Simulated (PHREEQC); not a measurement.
**Acid mine or pickling water (model solution)**

Model water analysis in mg/kgw, 25 °C, pH 3.32, pe 10:

```
constituent  mg/kgw
-----------  ------
Na             74.5
K              53.3
Ca             6.79
Mg             6.67
Cl             33.4
S(6) as SO4     266
Si as SiO2      1.1
Ba             2.75
```

Cl is adjusted to close the charge balance.
Valence states are taken as typed.

The numbers come from PHREEQC with the ion-association model, wateq4f.dat.

Each row changes one thing in this solution. Precipitation was switched off in this run.

```
case                        ionic strength (mol/kgw)  Mg+2 (mol/kgw)  Ca+2 (mol/kgw)  Ba+2 (mol/kgw)  SI of Quartz (SiO2)
--------------------------  ------------------------  --------------  --------------  --------------  -------------------
as made                                      0.00871        0.000214        0.000137         1.26e-5                -0.76
K from 53.3 to 160 mg/kgw                        [?]        0.000219        0.000140         1.30e-5                -0.76
Na from 74.5 to 149 mg/kgw                       [?]        0.000219        0.000140         1.31e-5                -0.76
```

Question: Complete the blanks.

Answer: 
- K from 53.3 to 160 mg/kgw, ionic strength (mol/kgw): 0.0114
- Na from 74.5 to 149 mg/kgw, ionic strength (mol/kgw): 0.0120

Some of these states are supersaturated (in Barite, for instance).
